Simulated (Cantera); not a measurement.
What does this Cantera script print?

```python
import numpy as np
import cantera as ct

gas_names = """
    N
""".split()
cond_names = """
    C(gr) TiN(s) TiN(L) TiC(s) TiC(L) Ti(a) Ti(b) Ti(L)
""".split()


# ... load() reads the species with a 1 bar reference pressure and builds the phases ...
species = {s.name: s for s in load("nasa_gas.yaml", gas_names) + load("nasa_condensed.yaml", cond_names)}
# Each term lists the table entries of one substance; the one whose range holds T is used.
reactions = {
    'C + TiN = TiC + N(g)':
        [(-1, ['C(gr)']), (-1, ['TiN(s)', 'TiN(L)']), (1, ['TiC(s)', 'TiC(L)']), (1, ['N'])],
    'Ti + C = TiC':
        [(-1, ['Ti(a)', 'Ti(b)', 'Ti(L)']), (-1, ['C(gr)']), (1, ['TiC(s)', 'TiC(L)'])],
}


def pick(names, T):
    return next(species[n] for n in names if species[n].thermo.min_temp <= T <= species[n].thermo.max_temp)


results = []
for label, terms in reactions.items():
    print(label)
    print("     T/K   dH/kJ  dS/(J/K)   dG/kJ   log10 K")
    for T in [300, 925, 975, 1025, 1075, 1125, 1175, 1225, 1275, 1325]:
        used = [(nu, pick(names, T)) for nu, names in terms]
        dH = sum(nu * s.thermo.h(T) for nu, s in used) / 1e6
        dS = sum(nu * s.thermo.s(T) for nu, s in used) / 1e3
        dG = dH - T * dS / 1e3
        logK = -dG * 1e6 / (ct.gas_constant * T * np.log(10))
        results.append((label, T, dH, dS, dG, logK, [s.name for _, s in used]))
        print(f"{T:8g} {dH:8.1f} {dS:8.1f} {dG:8.1f} {logK:8.2f}")
```

It prints:

```
C + TiN = TiC + N(g)
     T/K   dH/kJ  dS/(J/K)   dG/kJ   log10 K
     300    626.2    141.6    583.8  -101.64
     925    628.1    145.9    493.1   -27.85
     975    628.0    145.8    485.8   -26.03
    1025    627.9    145.7    478.6   -24.39
    1075    627.8    145.6    471.3   -22.90
    1125    627.7    145.5    464.0   -21.54
    1175    627.5    145.4    456.7   -20.30
    1225    627.4    145.2    449.5   -19.16
    1275    627.2    145.1    442.2   -18.12
    1325    627.0    145.0    434.9   -17.15
Ti + C = TiC
     T/K   dH/kJ  dS/(J/K)   dG/kJ   log10 K
     300   -184.1    -12.2   -180.4    31.42
     925   -183.3    -10.5   -173.6     9.80
     975   -183.4    -10.6   -173.1     9.27
    1025   -183.6    -10.8   -172.5     8.79
    1075   -183.9    -11.1   -172.0     8.36
    1125   -184.3    -11.5   -171.4     7.96
    1175   -188.5    -15.1   -170.8     7.59
    1225   -188.5    -15.1   -170.0     7.25
    1275   -188.4    -15.1   -169.2     6.93
    1325   -188.4    -15.1   -168.5     6.64
```

Cantera with NASA thermochemical tables; ideal gases at 1 bar, condensed phases pure. TiN, TiC: taken at fixed stoichiometry. Condensed species are held in their standard states even where they would react or evaporate.
